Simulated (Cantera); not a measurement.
A Cantera script and what it prints.

```python
import numpy as np
import cantera as ct

gas_names = """
    O2 H2O
""".split()
cond_names = """
    Fe(c) FeO(s) Fe2O3(s) Fe3O4(s)
""".split()


# ... load() reads the species with a 1 bar reference pressure and builds the phases ...
species = {s.name: s for s in load("nasa_gas.yaml", gas_names) + load("nasa_condensed.yaml", cond_names)}
T = 1600
g = {n: (s.thermo.h(T) - T * s.thermo.s(T)) / (ct.gas_constant * T * np.log(10)) for n, s in species.items()}
valid = cond_names  # the entries whose range holds T


def stable(la, lb):
    # potentials (over RT ln 10) of the two non-metals from log10 p(O2) and log10 p(H2O) in bar
    mu = {}
    mu["O"] = (g["O2"] + la) / 2
    mu["H"] = (g["H2O"] + lb - 1 * mu["O"]) / 2
    cost = {}
    for n in valid:
        c = species[n].composition
        cost[n] = (g[n] - sum(c.get(e, 0) * m for e, m in mu.items())) / c["Fe"]
    return min(cost, key=cost.get)


results = []
for lb in [0, -0.8, -1.6, -2.5, -3.3, -4.1, -4.9, -5.7, -6.5, -7.4, -8.2, -9]:
    row = [stable(la, lb) for la in [-15, -14.2, -13.5, -12.7, -12, -11.2, -10.4, -9.7, -8.9, -8.1, -7.4, -6.6, -5.9, -5.1, -4.3, -3.6, -2.8, -2, -1.3, -0.5, 0.2, 1]]
    results.append(row)
    print(f"{lb:6.1f}  " + " ".join(f"{valid.index(n):x}" for n in row))
print("key: " + ", ".join(f"{i:x} {n}" for i, n in enumerate(valid)))
```

It prints:

```
   0.0  0 0 0 0 0 0 1 1 1 1 1 3 3 3 3 3 3 3 3 2 2 2
  -0.8  0 0 0 0 0 0 1 1 1 1 1 3 3 3 3 3 3 3 3 2 2 2
  -1.6  0 0 0 0 0 0 1 1 1 1 1 3 3 3 3 3 3 3 3 2 2 2
  -2.5  0 0 0 0 0 0 1 1 1 1 1 3 3 3 3 3 3 3 3 2 2 2
  -3.3  0 0 0 0 0 0 1 1 1 1 1 3 3 3 3 3 3 3 3 2 2 2
  -4.1  0 0 0 0 0 0 1 1 1 1 1 3 3 3 3 3 3 3 3 2 2 2
  -4.9  0 0 0 0 0 0 1 1 1 1 1 3 3 3 3 3 3 3 3 2 2 2
  -5.7  0 0 0 0 0 0 1 1 1 1 1 3 3 3 3 3 3 3 3 2 2 2
  -6.5  0 0 0 0 0 0 1 1 1 1 1 3 3 3 3 3 3 3 3 2 2 2
  -7.4  0 0 0 0 0 0 1 1 1 1 1 3 3 3 3 3 3 3 3 2 2 2
  -8.2  0 0 0 0 0 0 1 1 1 1 1 3 3 3 3 3 3 3 3 2 2 2
  -9.0  0 0 0 0 0 0 1 1 1 1 1 3 3 3 3 3 3 3 3 2 2 2
key: 0 Fe(c), 1 FeO(s), 2 Fe2O3(s), 3 Fe3O4(s)
```

Cantera with NASA thermochemical tables; ideal gases at 1 bar, condensed phases pure. FeO: taken at fixed stoichiometry. Part of the grid cannot be reached: there another gas would pass 10 bar, or a non-metal would condense.
